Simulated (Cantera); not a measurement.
Cantera with NASA thermochemical tables; ideal gases at 1 bar, condensed phases pure. Values are per mole of reaction as written; species without (g) are pure solids or liquids, kept so even where they would boil at 1 bar.

Cr2O3 + 7 NO(g) → 2 CrN + 5 NO2(g)

```
T (K)  ΔH° (kJ)  ΔS° (J/K)  ΔG° (kJ)  log10 K
-----  --------  ---------  --------  -------
500         ___        ___       ___      ___
600         ___        ___       ___      ___
700       426.3     -295.4     633.1   -47.24
800       426.3     -295.4     662.7   -43.27
900       426.6     -295.1     692.2   -40.17
1000      427.1     -294.6     721.7   -37.70
1100      427.8     -293.9     751.1   -35.67
1200        ___        ___       ___      ___
1300      429.4     -292.6     809.8   -32.54
1400      430.4     -291.8     839.0   -31.30
1500      431.5     -291.1     868.2   -30.23
```

### Question
What belongs in the gaps?

### Answer

- 500, ΔH° (kJ): 427.6
- 500, ΔS° (J/K): -293.2
- 500, ΔG° (kJ): 574.2
- 500, log10 K: -59.98
- 600, ΔH° (kJ): 426.7
- 600, ΔS° (J/K): -294.9
- 600, ΔG° (kJ): 603.6
- 600, log10 K: -52.55
- 1200, ΔH° (kJ): 428.6
- 1200, ΔS° (J/K): -293.3
- 1200, ΔG° (kJ): 780.5
- 1200, log10 K: -33.97
